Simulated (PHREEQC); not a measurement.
**Hard or scaling water: an equilibrium model**

A solution holds 21 mmol/kgw BaCl2, 0.056 mmol/kgw Na2SO4 and 0.0064 mmol/kgw H4SiO4, at 25 °C. Closed to the air; pH follows from the charge balance.

All values are PHREEQC results (ion-association model, phreeqc.dat), not measurements.

This is a speciation only: nothing precipitates in the calculation.

Question: Predict the pH.

Answer: pH 6.96.

Question: In which forms is S present?

Answer: BaSO4 65 %, SO4-2 35 % of the S.

The solution is supersaturated, for example in Barite, so a real one may precipitate; this is no full list.
